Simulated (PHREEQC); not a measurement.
PHREEQC input (ion-association model, wateq4f.dat):

```
SOLUTION_MASTER_SPECIES
  Tma  Tma+  0  Tma  74.145  # tetramethylammonium, taken as a free cation
SOLUTION_SPECIES
  Tma+ = Tma+
    -log_k 0
    -gamma 4.0 0
SOLUTION 1
  temp 30
  units mol/kgw
  pH 7 charge
  F 0.1114
  Tma 0.0014
END
```

Output (species under 1e-08 mol/kgw left out):

```
Initial solution 1.

-----------------------------Solution composition------------------------------

	Elements           Molality       Moles

	F                 1.114e-01   1.114e-01
	Tma               1.400e-03   1.400e-03

----------------------------Description of solution----------------------------

                                       pH  =   2.145      Charge balance
                                       pe  =   4.000
                        Activity of water  =   0.998
                 Ionic strength (mol/kgw)  =   9.234e-03
                       Mass of water (kg)  =   1.000e+00
                 Total alkalinity (eq/kg)  =  -1.100e-01
                       Temperature (°C)  =  30.00
                  Electrical balance (eq)  =  -3.678e-15
 Percent error, 100*(Cat-|An|)/(Cat+|An|)  =  -0.00
                               Iterations  =   9
                                  Total H  = 1.111224e+02
                                  Total O  = 5.550622e+01

----------------------------Distribution of species----------------------------

                                               Log       Log       Log    mole V
   Species          Molality    Activity  Molality  Activity     Gamma  cm³/mol

   H+              7.834e-03   7.170e-03    -2.106    -2.145    -0.038      0.00
   H2O             5.551e+01   9.982e-01     1.744    -0.001     0.000     18.09
F             1.114e-01
   HF              7.533e-02   7.549e-02    -1.123    -1.122     0.001     (0)
   H2F2            1.235e-02   1.238e-02    -1.908    -1.907     0.001     (0)
   F-              7.102e-03   6.410e-03    -2.149    -2.193    -0.045     (0)
   HF2-            2.132e-03   1.924e-03    -2.671    -2.716    -0.045     (0)
Tma           1.400e-03
   Tma+            1.400e-03   1.265e-03    -2.854    -2.898    -0.044     (0)

------------------------------Saturation indices-------------------------------

  Phase               SI** log IAP   log K(303 K,   1 atm)

  H2(g)           -12.29    -15.46   -3.17  H2
  H2O(g)           -1.38     -0.00    1.38  H2O
  O2(g)           -56.95    -59.87   -2.93  O2

**For a gas, SI = log10(fugacity). Fugacity = pressure * phi / 1 atm.
  For ideal gases, phi = 1.
```

Precipitation was switched off in this run. Complexes and solids missing from the database can't appear. (CH3)4N+ isn't in the database: it is added as a free cation with an ion size of 4 Å. wateq4f.dat counts part of the HF as a dimer, H2F2, which phreeqc.dat doesn't know; its constant is uncertain. Rows of some solids may be left out of the saturation table. The pe isn't typed and stays at its default of 4, so the indices of metals, sulfur and redox gases mean little.
